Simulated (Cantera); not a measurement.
Standard-state values (1 bar) from the NASA 1993 polynomials, evaluated with Cantera. Values are per mole of reaction as written; species without (g) are pure solids or liquids, kept so even where they would boil at 1 bar.

**Question.** Between 300 and 700 K, where is each reaction favourable under standard conditions?
- 3 Cl2(g) + 2 NH4Cl ⇌ 2 N(g) + 8 HCl(g)
- 3 Cl2(g) + 8 NH3(g) ⇌ 2 N(g) + 6 NH4Cl

**Answer.** 
- 3 Cl2(g) + 2 NH4Cl ⇌ 2 N(g) + 8 HCl(g): ΔG° is 553 kJ at 300 K and 185 kJ at 700 K; it stays positive (K < 1). ΔH° is 816 kJ and ΔS° 902 J/K at 700 K.
- 3 Cl2(g) + 8 NH3(g) ⇌ 2 N(g) + 6 NH4Cl: ΔG° is -174 kJ at 300 K and 308 kJ at 700 K; it changes sign between 300 and 475 K. ΔH° is -472 kJ and ΔS° -1115 J/K at 700 K.
